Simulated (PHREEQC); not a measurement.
**Spent oxide etchant**

Make-up at 25 °C: 0.0014 mol/kgw HF, 0.032 mol/kgw (NH4)2SiF6 and 0.0022 mol/kgw H3PO4. Closed to the air; pH follows from the charge balance.

Model: ion-association model, phreeqc.dat, run in PHREEQC.

Each row changes one thing in this solution. No solid was allowed to form.

```
case                                                 pH  ionic strength (mol/kgw)  HF (mol/kgw)  H2PO4- (mol/kgw)  F- (mol/kgw)  H4SiO4 (mol/kgw)  SI of Chalcedony (SiO2)
-------------------------------------------------  ----  ------------------------  ------------  ----------------  ------------  ----------------  -----------------------
as made                                            2.73                    0.0978       0.00286           0.00182       0.00138          0.000478                    +0.24
temperature from 25 to 10 °C                       2.70                    0.0981       0.00195           0.00185       0.00112          0.000280                    +0.19
HF left out                                        2.79                    0.0973       0.00258           0.00186       0.00143          0.000672                    +0.39
H3PO4 replaced by (NH4)2HPO4 at the same molality  3.48                     0.100       0.00151           0.00212       0.00407          0.000703                    +0.41
0.01 mol/kgw NaOH added                            4.26                     0.104      0.000703           0.00218        0.0114           0.00180                    +0.82
H3PO4 from 0.0022 to 0.0011 mol/kgw                2.86                    0.0972       0.00259          0.000950       0.00167          0.000483                    +0.25
HF replaced by (CH3)4NF at the same molality       2.93                    0.0983       0.00245           0.00194       0.00185          0.000490                    +0.25
```

Some of these states are supersaturated (in Quartz (slow to form), Chalcedony (slow to form), for instance). Constants without temperature data keep their 25 °C values here. SiF6-2 is the database's only silicon fluoride.
